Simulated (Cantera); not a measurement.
Charge: 1 mol Si, 4.8 mol NH3, 0.41 mol CO, at 1398.15 K and 75.0 Torr.

Cantera equilibrium calculation (NASA polynomials, part measured and part estimated; ideal gas, pure solids and liquids). Candidate condensed phases: C, C6H6, C7H8, C8H18, H2O, Si, SiC, SiO2, Si2N2O, Si3N4; 151 gas species. Mutual solubility and eutectic melting of coexisting phases are not modelled. Equilibrium is a limit: real reactors are often held back by kinetics, nucleation or transport.

Base state: H2 0.793, N2 0.206, CH4 0.000275, HCN 0.000198, CO 3.61e-5, H 1.34e-5 (mole fractions); condensed: C(graphite) + Si2N2O(s) + Si3N4(s).

What changes in the equilibrium state with this change: pressure from 75.0 Torr to 17.3 Torr?


| species | before | after |
|---|---|---|
| H2 | 0.793 | 0.782 |
| N2 | 0.206 | 0.217 |
| CO | 3.61e-5 | 0.000492 |
| CH4 | 0.000275 | 6.15e-5 |
| H | 1.34e-5 | 2.77e-5 |
| HCN | 0.000198 | 0.000201 |
| C(graphite), mol | 0.405 | 0.214 |
| Si2N2O(s), mol | 0.410 | 0.405 |
| Si3N4(s), mol | 0.0602 | 0 |
| SiC(s), mol | 0 | 0.189 |
